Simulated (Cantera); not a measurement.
Standard-state values (1 bar) from the NASA 1993 polynomials, evaluated with Cantera. Values are per mole of reaction as written; species without (g) are pure solids or liquids, kept so even where they would boil at 1 bar.

2 Hg + 2 NO(g) ⇌ 2 HgO + N2(g), with ΔH° = -364.1 kJ and ΔS° = -241.4 J/K at 300 K.

Question: How far is the shortcut ΔG° ≈ ΔH°(300 K) − T·ΔS°(300 K) from the full temperature-dependent value at 550, 575, 600, 625, 650, 675, 700, 725, 750, 775, 800 K?

Answer: 
| T (K) | shortcut (kJ) | full (kJ) | difference (kJ) | difference in log10 K |
|---|---|---|---|---|
| 550 | -231.4 | -232.1 | 0.7 | -0.07 |
| 575 | -225.3 | -226.2 | 0.9 | -0.08 |
| 600 | -219.3 | -220.4 | 1.1 | -0.10 |
| 625 | -213.3 | -214.6 | 1.3 | -0.11 |
| 650 | -207.2 | -208.8 | 1.6 | -0.13 |
| 675 | -201.2 | -203.0 | 1.8 | -0.14 |
| 700 | -195.1 | -197.3 | 2.1 | -0.16 |
| 725 | -189.1 | -191.6 | 2.5 | -0.18 |
| 750 | -183.1 | -185.9 | 2.8 | -0.19 |
| 775 | -177.0 | -180.2 | 3.2 | -0.21 |
| 800 | -171.0 | -174.5 | 3.5 | -0.23 |
The shortcut ignores the heat-capacity change of the reaction.
